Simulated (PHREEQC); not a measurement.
## Leach liquor with single salt, acid or base (model solution)

Solution A (0.0014 mol/kgw H2SO4, 0.00026 mol/kgw CuSO4 and 0.0003 mol/kgw MnSO4) is mixed with solution B (0.13 mol/kgw Sr(NO3)2) at 20 °C; shares are by mass of water, 1 kg in all. No oxygen is let in. The system is closed to CO2. The run lets Celestite, Pyrochroite precipitate or redissolve, and no other solid.

Computed with PHREEQC (ion-association model, phreeqc.dat).

Q: Predict pH, Celestite (mol), Sr in solution (mol/kgw), S in solution (mol/kgw) at share of solution B = 0.35, 0.85, 0.9, 0.95.

A: 
```
share of solution B    pH  Celestite (mol)  Sr in solution (mol/kgw)  S in solution (mol/kgw)
-------------------  ----  ---------------  ------------------------  -----------------------
0.35                 2.83          0.00119                    0.0443                  8.73e-5
0.85                 3.48         0.000223                     0.110                  7.05e-5
0.9                  3.66         0.000126                     0.117                  6.96e-5
0.95                 3.96          2.93e-5                     0.123                  6.87e-5
```
